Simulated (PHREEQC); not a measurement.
PHREEQC input (ion-association model, wateq4f.dat):

```
SOLUTION 1
  temp 25
  units mol/kgw
  pH 7 charge
  F 0.02182
  Si 0.00047
  N(-3) 0.00094
  B 0.00078
  S(6) 0.18
  C(4) 1 CO2(g) -2
END
```

Output (species under 1e-12 mol/kgw left out):

```
Initial solution 1.

-----------------------------Solution composition------------------------------

	Elements           Molality       Moles

	B                 7.800e-04   7.800e-04
	C(4)              3.227e-04   3.227e-04  Equilibrium with CO2(g)
	F                 2.182e-02   2.182e-02
	N(-3)             9.400e-04   9.400e-04
	S(6)              1.800e-01   1.800e-01
	Si                4.700e-04   4.700e-04

----------------------------Description of solution----------------------------

                                       pH  =   0.787      Charge balance
                                       pe  =   4.000
                        Activity of water  =   0.993
                 Ionic strength (mol/kgw)  =   2.329e-01
                       Mass of water (kg)  =   1.000e+00
                 Total alkalinity (eq/kg)  =  -3.809e-01
                       Total CO2 (mol/kg)  =   3.227e-04
                       Temperature (°C)  =  25.00
                  Electrical balance (eq)  =  -7.047e-17
 Percent error, 100*(Cat-|An|)/(Cat+|An|)  =  -0.00
                               Iterations  =  19
                                  Total H  = 1.113931e+02
                                  Total O  = 5.622699e+01

----------------------------Distribution of species----------------------------

                                               Log       Log       Log    mole V
   Species          Molality    Activity  Molality  Activity     Gamma  cm³/mol

   H+              2.062e-01   1.633e-01    -0.686    -0.787    -0.101      0.00
   H2O             5.551e+01   9.931e-01     1.744    -0.003     0.000     18.07
B             7.800e-04
   BF4-            7.281e-04   4.852e-04    -3.138    -3.314    -0.176     (0)
   H3BO3           3.333e-05   3.516e-05    -4.477    -4.454     0.023     (0)
   BF3OH-          1.711e-05   1.140e-05    -4.767    -4.943    -0.176     (0)
   BF2(OH)2-       1.494e-06   9.955e-07    -5.826    -6.002    -0.176     (0)
   BF(OH)3-        1.335e-09   8.894e-10    -8.875    -9.051    -0.176     (0)
C(4)          3.227e-04
   CO2             3.227e-04   3.405e-04    -3.491    -3.468     0.023     (0)
   HCO3-           1.250e-09   9.210e-10    -8.903    -9.036    -0.133     (0)
F             2.182e-02
   HF              1.475e-02   1.556e-02    -1.831    -1.808     0.023     (0)
   BF4-            7.281e-04   4.852e-04    -3.138    -3.314    -0.176     (0)
   H2F2            5.978e-04   6.308e-04    -3.223    -3.200     0.023     (0)
   SiF6-2          4.683e-04   1.322e-04    -3.329    -3.879    -0.549     (0)
   F-              9.147e-05   6.353e-05    -4.039    -4.197    -0.158     (0)
   BF3OH-          1.711e-05   1.140e-05    -4.767    -4.943    -0.176     (0)
   HF2-            5.461e-06   3.793e-06    -5.263    -5.421    -0.158     (0)
   BF2(OH)2-       1.494e-06   9.955e-07    -5.826    -6.002    -0.176     (0)
   BF(OH)3-        1.335e-09   8.894e-10    -8.875    -9.051    -0.176     (0)
N(-3)         9.400e-04
   NH4+            8.611e-04   6.378e-04    -3.065    -3.195    -0.130     (0)
   NH4SO4-         7.886e-05   5.749e-05    -4.103    -4.240    -0.137     (0)
   NH3             2.226e-12   2.226e-12   -11.652   -11.652     0.000     (0)
S(6)          1.800e-01
   HSO4-           1.546e-01   1.111e-01    -0.811    -0.954    -0.144     (0)
   SO4-2           2.532e-02   6.996e-03    -1.597    -2.155    -0.559     (0)
   NH4SO4-         7.886e-05   5.749e-05    -4.103    -4.240    -0.137     (0)
Si            4.700e-04
   SiF6-2          4.683e-04   1.322e-04    -3.329    -3.879    -0.549     (0)
   H4SiO4          1.723e-06   1.818e-06    -5.764    -5.740     0.023     (0)

------------------------------Saturation indices-------------------------------

  Phase               SI** log IAP   log K(298 K,   1 atm)

  Chalcedony       -2.18     -5.73   -3.55  SiO2
  CO2(g)           -2.00     -3.47   -1.47  CO2
  Cristobalite     -2.15     -5.73   -3.59  SiO2
  H2(g)            -9.57    -12.72   -3.15  H2
  H2O(g)           -1.51     -0.00    1.51  H2O
  NH3(g)          -13.42    -11.65    1.77  NH3
  O2(g)           -64.05    -66.94   -2.89  O2
  Quartz           -1.75     -5.73   -3.98  SiO2
  Silicagel        -2.72     -5.73   -3.02  SiO2
  SiO2(a)          -3.02     -5.73   -2.71  SiO2

**For a gas, SI = log10(fugacity). Fugacity = pressure * phi / 1 atm.
  For ideal gases, phi = 1.
```

This is a speciation only: nothing precipitates in the calculation. Species that the database lacks are ignored. wateq4f.dat counts part of the HF as a dimer, H2F2, which phreeqc.dat doesn't know; its constant is uncertain. SiF6-2 is the database's only silicon fluoride. Real BF4- forms and hydrolyses slowly; the run takes it at equilibrium. Rows of some solids may be left out of the saturation table. The pe isn't typed and stays at its default of 4, so the indices of metals, sulfur and redox gases mean little.
